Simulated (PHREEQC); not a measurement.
PHREEQC input (ion-association model, wateq4f.dat):

```
SOLUTION 1
  temp 77
  units mol/kgw
  pH 7 charge
  S(6) 0.076
  Cu(2) 0.076
  N(5) 0.00035
  Si 8.4e-05
  Na 0.000168
END
```

Output (species under 1e-12 mol/kgw left out):

```
Initial solution 1.

-----------------------------Solution composition------------------------------

	Elements           Molality       Moles

	Cu(2)             7.600e-02   7.600e-02
	N(5)              3.500e-04   3.500e-04
	Na                1.680e-04   1.680e-04
	S(6)              7.600e-02   7.600e-02
	Si                8.400e-05   8.400e-05

----------------------------Description of solution----------------------------

                                       pH  =   4.039      Charge balance
                                       pe  =   4.000
                        Activity of water  =   0.998
                 Ionic strength (mol/kgw)  =   1.565e-01
                       Mass of water (kg)  =   1.000e+00
                 Total alkalinity (eq/kg)  =  -1.820e-04
                       Temperature (°C)  =  77.00
                  Electrical balance (eq)  =  -8.399e-11
 Percent error, 100*(Cat-|An|)/(Cat+|An|)  =  -0.00
                               Iterations  =   8
                                  Total H  = 1.110138e+02
                                  Total O  = 5.581205e+01

----------------------------Distribution of species----------------------------

                                               Log       Log       Log    mole V
   Species          Molality    Activity  Molality  Activity     Gamma  cm³/mol

   H+              1.157e-04   9.147e-05    -3.937    -4.039    -0.102      0.00
   OH-             3.317e-09   2.332e-09    -8.479    -8.632    -0.153     (0)
   H2O             5.551e+01   9.980e-01     1.744    -0.001     0.000     18.50
Cu(2)         7.600e-02
   Cu+2            3.892e-02   1.236e-02    -1.410    -1.908    -0.498     (0)
   CuSO4           3.664e-02   3.798e-02    -1.436    -1.420     0.016     (0)
   Cu2(OH)2+2      2.220e-04   6.453e-05    -3.654    -4.190    -0.537     (0)
   CuOH+           1.888e-06   1.348e-06    -5.724    -5.870    -0.146     (0)
   Cu(OH)2         2.965e-08   3.073e-08    -7.528    -7.512     0.016     (0)
N(5)          3.500e-04
   NO3-            3.500e-04   2.420e-04    -3.456    -3.616    -0.160     (0)
Na            1.680e-04
   Na+             1.566e-04   1.149e-04    -3.805    -3.940    -0.135     (0)
   NaSO4-          1.141e-05   8.454e-06    -4.943    -5.073    -0.130     (0)
S(6)          7.600e-02
   SO4-2           3.884e-02   1.109e-02    -1.411    -1.955    -0.544     (0)
   CuSO4           3.664e-02   3.798e-02    -1.436    -1.420     0.016     (0)
   HSO4-           5.123e-04   3.710e-04    -3.290    -3.431    -0.140     (0)
   NaSO4-          1.141e-05   8.454e-06    -4.943    -5.073    -0.130     (0)
Si            8.400e-05
   H4SiO4          8.400e-05   8.708e-05    -4.076    -4.060     0.016     (0)
   H3SiO4-         7.394e-10   5.280e-10    -9.131    -9.277    -0.146     (0)

------------------------------Saturation indices-------------------------------

  Phase               SI** log IAP   log K(350 K,   1 atm)

  Antlerite         0.18      8.47    8.29  Cu3(OH)4SO4
  Brochantite      -0.70     14.64   15.34  Cu4(OH)6SO4
  Chalcanthite     -1.38     -3.87   -2.48  CuSO4:5H2O
  Chalcedony       -1.02     -4.06   -3.04  SiO2
  Cristobalite     -1.07     -4.06   -2.99  SiO2
  Cu(OH)2          -0.81      6.17    6.98  Cu(OH)2
  Cu2(OH)3NO3      -2.67      4.68    7.35  Cu2(OH)3NO3
  CuOCuSO4         -5.35      2.31    7.66  CuO:CuSO4
  CuSO4            -4.90     -3.86    1.04  CuSO4
  Dioptase         -3.42      2.11    5.52  CuSiO3:H2O
  H2(g)           -16.08    -19.42   -3.34  H2
  H2O(g)           -0.37     -0.00    0.36  H2O
  Langite           2.16     14.64   12.48  Cu4(OH)6SO4:H2O
  Mirabilite      -10.80     -9.84    0.95  Na2SO4:10H2O
  O2(g)           -36.15    -39.25   -3.10  O2
  Quartz           -0.73     -4.06   -3.33  SiO2
  Silicagel        -1.52     -4.06   -2.53  SiO2
  SiO2(a)          -1.71     -4.06   -2.35  SiO2
  Tenorite          0.21      6.17    5.96  CuO
  Thenardite       -9.59     -9.83   -0.24  Na2SO4

**For a gas, SI = log10(fugacity). Fugacity = pressure * phi / 1 atm.
  For ideal gases, phi = 1.
```

This is a speciation only: nothing precipitates in the calculation. The solution is supersaturated, for example in Tenorite (slow to form), so a real one may precipitate; this is no full list. Away from 25 °C the constants follow the database's enthalpies or fits; those with neither stay at their 25 °C values. Rows of some solids may be left out of the saturation table. The pe isn't typed and stays at its default of 4, so the indices of metals, sulfur and redox gases mean little. Solids whose constants lack an enthalpy keep their 25 °C log K in the table.
